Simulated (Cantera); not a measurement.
Feed: 1 mol Ti, 0.9 mol NH3, 38 mol N2, at 1850 K and 7.50 Torr.

Equilibrium computed with Cantera from the NASA thermochemical tables; the gas is ideal and each condensed phase is pure. Candidate condensed phases: Ti, TiN; 10 gas species. TiN: taken at fixed stoichiometry. Kinetics and transport are ignored.

Base state: N2 0.965, H2 0.0338, H 0.000991 (mole fractions); condensed: TiN(s).

### Question
What changes in the equilibrium state with this change: Ti replaced by Ni?

### Answer
| species | before | after |
|---|---|---|
| N2 | 0.965 | 0.963 |
| H2 | 0.0338 | 0.0333 |
| Ni | 0 | 0.00272 |
| H | 0.000991 | 0.000983 |
| TiN(s), mol | 1.000 | 0 |
| Ni(l), mol | 0 | 0.891 |
Further candidate phases: Ni.

### Question
What changes in the equilibrium state with this change: NH3 from 0.9 to 8.5 mol?

### Answer
| species | before | after |
|---|---|---|
| N2 | 0.965 | 0.765 |
| H2 | 0.0338 | 0.232 |
| H | 0.000991 | 0.00260 |
| TiN(s), mol | 1.000 | 1.000 |

### Question
What changes in the equilibrium state with this change: Ti replaced by Fe?

### Answer
| species | before | after |
|---|---|---|
| N2 | 0.965 | 0.960 |
| H2 | 0.0338 | 0.0332 |
| Fe | 0 | 0.00585 |
| H | 0.000991 | 0.000982 |
| TiN(s), mol | 1.000 | 0 |
| Fe(l), mol | 0 | 0.766 |
Further candidate phases: Fe.
